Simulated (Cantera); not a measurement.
An isothermal, constant-pressure homogeneous reactor starts with CH₄ : H₂O = 1 : 1.8 (molar parts), at 2048 K and 1300000 Pa.

Computed with Cantera and GRI-Mech 3.0 (53 species, 325 reactions). The pressure lies above the range GRI-Mech 3.0 was tuned for (to about 10 atm).

x: mole fraction; the columns are a selection and need not sum to one.

| t (s) | x CH₄ | x H₂O | x CO | x CH₂CO | x H₂O₂ |
|---|---|---|---|---|---|
| 3.00e-6 | 0.300 | 0.626 | 0.000522 | 3.29e-6 | 1.60e-9 |
| 9.90e-6 | 0.211 | 0.580 | 0.00323 | 6.83e-5 | 1.12e-9 |
| 3.27e-5 | ? | ? | ? | 0.000144 | 7.28e-10 |
| 0.000108 | 0.0601 | 0.468 | 0.0204 | 0.000151 | 5.25e-10 |
| 0.000356 | 0.0325 | 0.403 | 0.0467 | 0.000114 | 3.53e-10 |
| 0.00117 | 0.0236 | 0.312 | 0.0968 | 5.57e-5 | 1.79e-10 |
| 0.00387 | 0.0144 | 0.221 | 0.155 | 1.58e-5 | 7.65e-11 |
| 0.0128 | 0.00470 | 0.167 | 0.191 | 1.85e-6 | 4.03e-11 |
| 0.0422 | 0.000108 | 0.156 | 0.198 | 1.64e-8 | 3.46e-11 |
| 0.139 | 1.77e-6 | 0.156 | 0.198 | 2.58e-10 | 3.46e-11 |
| 0.459 | 1.77e-6 | 0.156 | 0.198 | 2.58e-10 | 3.46e-11 |
| 1.52 | 1.77e-6 | 0.156 | 0.198 | 2.58e-10 | 3.46e-11 |
| 5.00 | 1.77e-6 | 0.156 | 0.198 | 2.58e-10 | 3.46e-11 |

Q: Fill in the missing entries.

A: 
- 3.27e-5, x CH₄: 0.122
- 3.27e-5, x H₂O: 0.521
- 3.27e-5, x CO: 0.00855
